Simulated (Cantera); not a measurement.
A Cantera script and what it prints.

```python
import numpy as np
import cantera as ct

gas_names = """
    NH3 O3 H2O
""".split()
cond_names = """
    Cr(cr) Cr(L) CrN(s)
""".split()


# ... load() reads the species with a 1 bar reference pressure and builds the phases ...
species = {s.name: s for s in load("nasa_gas.yaml", gas_names) + load("nasa_condensed.yaml", cond_names)}
# Each term lists the table entries of one substance; the one whose range holds T is used.
reactions = {
    '2 Cr + 2 NH3(g) + O3(g) = 3 H2O(g) + 2 CrN':
        [(-2, ['Cr(cr)', 'Cr(L)']), (-2, ['NH3']), (-1, ['O3']), (3, ['H2O']), (2, ['CrN(s)'])],
}


def pick(names, T):
    return next(species[n] for n in names if species[n].thermo.min_temp <= T <= species[n].thermo.max_temp)


results = []
for label, terms in reactions.items():
    print(label)
    print("     T/K   dH/kJ  dS/(J/K)   dG/kJ   log10 K")
    for T in [473, 623, 773, 923, 1073, 1223, 1373, 1523]:
        used = [(nu, pick(names, T)) for nu, names in terms]
        dH = sum(nu * s.thermo.h(T) for nu, s in used) / 1e6
        dS = sum(nu * s.thermo.s(T) for nu, s in used) / 1e3
        dG = dH - T * dS / 1e3
        logK = -dG * 1e6 / (ct.gas_constant * T * np.log(10))
        results.append((label, T, dH, dS, dG, logK, [s.name for _, s in used]))
        print(f"{T:8g} {dH:8.1f} {dS:8.1f} {dG:8.1f} {logK:8.2f}")
```

It prints:

```
2 Cr + 2 NH3(g) + O3(g) = 3 H2O(g) + 2 CrN
     T/K   dH/kJ  dS/(J/K)   dG/kJ   log10 K
     473  -1004.3    -15.5   -997.0   110.10
     623  -1001.9    -10.9   -995.1    83.43
     773  -1000.6     -9.1   -993.6    67.14
     923  -1000.1     -8.5   -992.3    56.15
    1073  -1000.4     -8.8   -991.0    48.24
    1223  -1001.2     -9.5   -989.6    42.27
    1373  -1002.7    -10.6   -988.1    37.59
    1523  -1005.1    -12.3   -986.4    33.83
```

Standard-state values (1 bar) from the NASA 1993 polynomials, evaluated with Cantera. Condensed species are held in their standard states even where they would react or evaporate.
